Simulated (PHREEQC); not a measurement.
Dissolve 0.045 mol KH2PO4 and 0.048 mol HF per kg of water at 55 °C. It is in equilibrium with CO2 at log p = -1 (atm). Otherwise closed; pH follows from the charge balance.

All values are PHREEQC results (ion-association model, wateq4f.dat), not measurements.

The pH comes out as 2.80 and the ionic strength is 0.0469 mol/kgw. The total alkalinity is -48.0 meq/kg.

| species | molality | activity | log γ |
|---|---|---|---|
| K+ | 0.0450 | 0.0364 | -0.093 |
| H2PO4- | 0.0356 | 0.0293 | -0.084 |
| HF | 0.0334 | 0.0337 | 0.005 |
| F- | 0.00986 | 0.00795 | -0.093 |
| H3PO4 | 0.00944 | 0.00954 | 0.005 |
| H+ | 0.00188 | 0.00160 | -0.071 |
| CO2 | 0.00176 | 0.00178 | 0.005 |
| HF2- | 0.00145 | 0.00117 | -0.093 |
| H2F2 | 0.000936 | 0.000946 | 0.005 |
| HPO4-2 | 2.93e-6 | 1.33e-6 | -0.344 |
| HCO3- | 6.99e-7 | 5.76e-7 | -0.084 |
| KHPO4- | 1.14e-7 | 9.40e-8 | -0.084 |

This is a speciation only: nothing precipitates in the calculation. Complexes and solids missing from the database can't appear. H3PO4, which wateq4f.dat lacks, is added to it with the constant of phreeqc.dat. Constants without temperature data keep their 25 °C values here.
